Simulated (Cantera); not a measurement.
A perfectly stirred reactor is fed with C2H6 : O2 : N2 = 1 : 7.45 : 89.4 (molar parts), at 0.450 bar; it is adiabatic with a 800 K inlet, and is followed from long to short residence time, starting on the burning branch (τ in s: 0.18, 0.086, 0.041, 0.019, 0.009, 0.0042, 0.002, 0.00093, 0.00044, 0.00021, 9.6e-05, 4.5e-05, 2.1e-05).

Model: GRI-Mech 3.0 (53 species, 325 reactions), integrated in Cantera.

Task: What does this change do: inlet temperature 800 to 450 K?

Result: 
| quantity | before | after |
|---|---|---|
| blow-out, bracketed by the residence times tried | burning at 19.0 ms, out at 9.00 ms | not reached |
| x(C2H6) at τ = 0.180 s | 7.64e-6 | 0.0102 |
| x(O2) at τ = 0.180 s | 0.0405 | 0.0761 |
| x(H2O) at τ = 0.180 s | 0.0303 | <1e-12 |
| x(NO2) at τ = 0.180 s | 9.79e-10 | <1e-12 |
| x(H) at τ = 0.180 s | 1.57e-5 | <1e-12 |
| x(C2H6) at τ = 2.00 ms | 0.0102 | 0.0102 |
| x(O2) at τ = 2.00 ms | 0.0761 | 0.0761 |
| x(H2O) at τ = 2.00 ms | <1e-12 | <1e-12 |
| x(NO2) at τ = 2.00 ms | <1e-12 | <1e-12 |
| x(H) at τ = 2.00 ms | <1e-12 | <1e-12 |
| state | not reached | not burning at any residence time tried |

Task: What does this change do: inlet temperature 800 to 625 K?

Result: 
```
quantity                                                                      before                                    after
------------------------------------------------  ----------------------------------  ---------------------------------------
blow-out, bracketed by the residence times tried  burning at 19.0 ms, out at 9.00 ms                              not reached
x(C2H6) at τ = 0.180 s                                                       7.64e-6                                   0.0102
x(O2) at τ = 0.180 s                                                          0.0405                                   0.0761
x(H2O) at τ = 0.180 s                                                         0.0303                                   <1e-12
x(NO2) at τ = 0.180 s                                                       9.79e-10                                   <1e-12
x(H) at τ = 0.180 s                                                          1.57e-5                                   <1e-12
x(C2H6) at τ = 2.00 ms                                                        0.0102                                   0.0102
x(O2) at τ = 2.00 ms                                                          0.0761                                   0.0761
x(H2O) at τ = 2.00 ms                                                         <1e-12                                   <1e-12
x(NO2) at τ = 2.00 ms                                                         <1e-12                                   <1e-12
x(H) at τ = 2.00 ms                                                           <1e-12                                   <1e-12
state                                                                    not reached  not burning at any residence time tried
```
